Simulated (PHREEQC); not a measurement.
Make-up at 25 °C: 0.75 mol MgCl2 and 0.11 mol Na2B4O7 per kg of water. Closed to the air; pH follows from the charge balance.

Computed with PHREEQC (Pitzer model, pitzer.dat).

Each row changes one thing in this solution. This is a speciation only: nothing precipitates in the calculation.

```tsv
case	pH	ionic strength (mol/kgw)	B(OH)3 (mol/kgw)	B(OH)4- (mol/kgw)	B4O5(OH)4-2 (mol/kgw)	B3O3(OH)4- (mol/kgw)	SI of Boric_acid,s (B(OH)3)	SI of Borax (Na2(B4O5(OH)4):8H2O)
as made	8.15	2.39	0.0879	0.0488	0.0434	0.0227	-0.93	-1.55
MgCl2 left out	9.24	0.257	0.0735	0.110	0.0372	0.0361	-1.13	-0.37
MgCl2 from 0.75 to 1.12 mol/kgw	7.85	3.49	0.0881	0.0407	0.0456	0.0203	-0.87	-1.80
MgCl2 replaced by MgBr2 at the same molality	8.08	2.30	0.110	0.0316	0.0313	0.0236	-0.95	-1.72
diluted 5-fold with water	8.70	0.464	0.0385	0.0251	0.000749	0.00203	-1.37	-3.65
```

In brines, pH and single-ion activities rest on the MacInnes convention.
